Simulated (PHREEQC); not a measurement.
0.1 mol of Celestite (SrSO4) is brought to equilibrium with 1 kg of water, with rising amounts of FeCl3, at 20 °C. O2 is buffered at 0.21 atm. The system is closed to CO2. Only these solids could form: Celestite.

Computed with PHREEQC (ion-association model, wateq4f.dat).

```json
[
 {"FeCl3 added (mol)": "0", "pH": "7.09", "dissolved Sr (mol/kgw)": "0.000647", "dissolved S (mol/kgw)": "0.000647", "Sr+2 (mol/kgw)": "0.000603", "FeSO4+ (mol/kgw)": "0", "Fe+3 (mol/kgw)": "0", "FeCl+2 (mol/kgw)": "0"},
 {"FeCl3 added (mol)": "0.00208", "pH": "2.93", "dissolved Sr (mol/kgw)": "0.00112", "dissolved S (mol/kgw)": "0.00112", "Sr+2 (mol/kgw)": "0.00108", "FeSO4+ (mol/kgw)": "0.000523", "Fe+3 (mol/kgw)": "(withheld)", "FeCl+2 (mol/kgw)": "3.13e-5"},
 {"FeCl3 added (mol)": "0.00417", "pH": "2.72", "dissolved Sr (mol/kgw)": "0.00157", "dissolved S (mol/kgw)": "0.00157", "Sr+2 (mol/kgw)": "(withheld)", "FeSO4+ (mol/kgw)": "0.000986", "Fe+3 (mol/kgw)": "0.000953", "FeCl+2 (mol/kgw)": "(withheld)"},
 {"FeCl3 added (mol)": "0.00625", "pH": "2.59", "dissolved Sr (mol/kgw)": "0.00193", "dissolved S (mol/kgw)": "0.00193", "Sr+2 (mol/kgw)": "0.00188", "FeSO4+ (mol/kgw)": "(withheld)", "Fe+3 (mol/kgw)": "0.00167", "FeCl+2 (mol/kgw)": "0.000371"},
 {"FeCl3 added (mol)": "0.00833", "pH": "2.50", "dissolved Sr (mol/kgw)": "0.00223", "dissolved S (mol/kgw)": "0.00223", "Sr+2 (mol/kgw)": "0.00219", "FeSO4+ (mol/kgw)": "0.00163", "Fe+3 (mol/kgw)": "0.00243", "FeCl+2 (mol/kgw)": "(withheld)"},
 {"FeCl3 added (mol)": "0.0104", "pH": "(withheld)", "dissolved Sr (mol/kgw)": "0.00249", "dissolved S (mol/kgw)": "0.00249", "Sr+2 (mol/kgw)": "0.00245", "FeSO4+ (mol/kgw)": "0.00187", "Fe+3 (mol/kgw)": "0.00319", "FeCl+2 (mol/kgw)": "0.00103"},
 {"FeCl3 added (mol)": "0.0125", "pH": "2.38", "dissolved Sr (mol/kgw)": "0.00273", "dissolved S (mol/kgw)": "0.00273", "Sr+2 (mol/kgw)": "0.00268", "FeSO4+ (mol/kgw)": "0.00208", "Fe+3 (mol/kgw)": "0.00396", "FeCl+2 (mol/kgw)": "0.00147"},
 {"FeCl3 added (mol)": "0.0146", "pH": "2.34", "dissolved Sr (mol/kgw)": "0.00294", "dissolved S (mol/kgw)": "0.00294", "Sr+2 (mol/kgw)": "0.00290", "FeSO4+ (mol/kgw)": "0.00227", "Fe+3 (mol/kgw)": "0.00473", "FeCl+2 (mol/kgw)": "(withheld)"},
 {"FeCl3 added (mol)": "0.0167", "pH": "2.30", "dissolved Sr (mol/kgw)": "0.00313", "dissolved S (mol/kgw)": "0.00313", "Sr+2 (mol/kgw)": "0.00309", "FeSO4+ (mol/kgw)": "0.00243", "Fe+3 (mol/kgw)": "0.00548", "FeCl+2 (mol/kgw)": "0.00251"},
 {"FeCl3 added (mol)": "0.0187", "pH": "2.26", "dissolved Sr (mol/kgw)": "0.00330", "dissolved S (mol/kgw)": "0.00330", "Sr+2 (mol/kgw)": "0.00326", "FeSO4+ (mol/kgw)": "0.00258", "Fe+3 (mol/kgw)": "0.00618", "FeCl+2 (mol/kgw)": "0.00307"},
 {"FeCl3 added (mol)": "0.0208", "pH": "2.23", "dissolved Sr (mol/kgw)": "0.00347", "dissolved S (mol/kgw)": "0.00347", "Sr+2 (mol/kgw)": "0.00342", "FeSO4+ (mol/kgw)": "0.00272", "Fe+3 (mol/kgw)": "0.00690", "FeCl+2 (mol/kgw)": "0.00371"},
 {"FeCl3 added (mol)": "0.0229", "pH": "2.21", "dissolved Sr (mol/kgw)": "0.00362", "dissolved S (mol/kgw)": "0.00362", "Sr+2 (mol/kgw)": "0.00358", "FeSO4+ (mol/kgw)": "0.00285", "Fe+3 (mol/kgw)": "0.00760", "FeCl+2 (mol/kgw)": "0.00438"},
 {"FeCl3 added (mol)": "0.025", "pH": "2.18", "dissolved Sr (mol/kgw)": "0.00376", "dissolved S (mol/kgw)": "0.00376", "Sr+2 (mol/kgw)": "0.00372", "FeSO4+ (mol/kgw)": "0.00297", "Fe+3 (mol/kgw)": "0.00829", "FeCl+2 (mol/kgw)": "0.00509"}
]
```

Question: What belongs in the gaps?

Answer: 
- 0.00208, Fe+3 (mol/kgw): 0.000335
- 0.00417, Sr+2 (mol/kgw): 0.00152
- 0.00417, FeCl+2 (mol/kgw): 0.000155
- 0.00625, FeSO4+ (mol/kgw): 0.00134
- 0.00833, FeCl+2 (mol/kgw): 0.000668
- 0.0104, pH: 2.44
- 0.0146, FeCl+2 (mol/kgw): 0.00196

Complexes and solids missing from the database can't appear.
